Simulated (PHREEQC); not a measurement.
PHREEQC input (ion-association model, wateq4f.dat):

```
SOLUTION 1
  temp 25
  units mol/kgw
  pH 7 charge
  F 0.0055
  N(-3) 0.0045
  Cl 0.25
END
```

Output (species under 1e-12 mol/kgw left out):

```
Initial solution 1.

-----------------------------Solution composition------------------------------

	Elements           Molality       Moles

	Cl                2.500e-01   2.500e-01
	F                 5.500e-03   5.500e-03
	N(-3)             4.500e-03   4.500e-03

----------------------------Description of solution----------------------------

                                       pH  =   0.713      Charge balance
                                       pe  =   4.000
                        Activity of water  =   0.991
                 Ionic strength (mol/kgw)  =   2.500e-01
                       Mass of water (kg)  =   1.000e+00
                 Total alkalinity (eq/kg)  =  -2.510e-01
                       Temperature (°C)  =  25.00
                  Electrical balance (eq)  =  -1.165e-16
 Percent error, 100*(Cat-|An|)/(Cat+|An|)  =  -0.00
                               Iterations  =  10
                                  Total H  = 1.112814e+02
                                  Total O  = 5.550622e+01

----------------------------Distribution of species----------------------------

                                               Log       Log       Log    mole V
   Species          Molality    Activity  Molality  Activity     Gamma  cm³/mol

   H+              2.455e-01   1.937e-01    -0.610    -0.713    -0.103      0.00
   H2O             5.551e+01   9.914e-01     1.744    -0.004     0.000     18.07
Cl            2.500e-01
   Cl-             2.500e-01   1.737e-01    -0.602    -0.760    -0.158     (0)
F             5.500e-03
   HF              5.315e-03   5.630e-03    -2.275    -2.250     0.025     (0)
   H2F2            7.797e-05   8.259e-05    -4.108    -4.083     0.025     (0)
   F-              2.813e-05   1.938e-05    -4.551    -4.713    -0.162     (0)
   HF2-            6.077e-07   4.185e-07    -6.216    -6.378    -0.162     (0)
N(-3)         4.500e-03
   NH4+            4.500e-03   3.322e-03    -2.347    -2.479    -0.132     (0)
   NH3             9.773e-12   9.773e-12   -11.010   -11.010     0.000     (0)

------------------------------Saturation indices-------------------------------

  Phase               SI** log IAP   log K(298 K,   1 atm)

  H2(g)            -9.43    -12.58   -3.15  H2
  H2O(g)           -1.51     -0.00    1.51  H2O
  NH3(g)          -12.78    -11.01    1.77  NH3
  O2(g)           -64.34    -67.24   -2.89  O2

**For a gas, SI = log10(fugacity). Fugacity = pressure * phi / 1 atm.
  For ideal gases, phi = 1.
```

Precipitation was switched off in this run. Rows of some solids may be left out of the saturation table. The pe isn't typed and stays at its default of 4, so the indices of metals, sulfur and redox gases mean little.
